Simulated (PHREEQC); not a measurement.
Predominance of Mn at 25 °C: total Mn 1e-05 mol/kgw, in an inert sodium salt; pH is set by adding NaOH or an inert acid, and the ionic strength runs from 0.10 to 0.24 mol/kgw over the map. No CO2 enters from the air. The second axis is pe, inside the stability field of water, with full redox equilibrium. The run lets Pyrochroite, Pyrolusite, Manganite, Hausmannite, Bixbyite precipitate or redissolve, and no other solid.  Each point names the form that holds most of the Mn.

Computed with PHREEQC (ion-association model, wateq4f.dat).

Question: Which form predominates at each of these points? (1) pH 13, pe 5 (Eh 0.30 V); (2) pH 8, pe 10 (Eh 0.59 V); (3) pH 2, pe 13 (Eh 0.77 V); (4) pH 13, pe -10 (Eh -0.59 V); (5) pH 2, pe 7 (Eh 0.41 V).

Answer: (1) Pyrolusite (solid); (2) Pyrolusite (solid); (3) Mn+2; (4) Pyrochroite (solid); (5) Mn+2.

Phases and species missing from the database can't appear, and slow reactions may keep a real system off this map.
